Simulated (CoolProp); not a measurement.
A simple Rankine cycle with isopentane: condensing at 332.15 K, boiler at 1.41 MPa, turbine inlet 447.2 K, turbine efficiency 0.6, pump efficiency 0.8, no recuperator. Each further row changes one setting.

Computed with CoolProp (reference Helmholtz-energy equation of state, Lemmon 2006). It is a short technical equation, of lower accuracy than the large ones.

```
case                             thermal efficiency (%)  net work (kJ/kg)  heat in (kJ/kg)  turbine exit temperature (K)  volume ratio over the turbine
-------------------------------  ----------------------  ----------------  ---------------  ----------------------------  -----------------------------
as stated                                             …              41.7              532                         416.2                              …
turbine inlet 467.2 K                                 …                 …              584                             …                           5.67
condensing temperature 324.15 K                     8.6              47.7              552                         412.9                           7.28
boiler pressure 0.987 MPa                           6.4                 …              544                         424.7                           3.87
turbine efficiency 0.5                                …              34.3              532                         419.5                           5.86
```

### Question
Fill in the missing entries.

### Answer

- as stated, thermal efficiency (%): 7.8
- as stated, volume ratio over the turbine: 5.80
- turbine inlet 467.2 K, thermal efficiency (%): 7.7
- turbine inlet 467.2 K, net work (kJ/kg): 44.7
- turbine inlet 467.2 K, turbine exit temperature (K): 437.5
- boiler pressure 0.987 MPa, net work (kJ/kg): 34.6
- turbine efficiency 0.5, thermal efficiency (%): 6.5
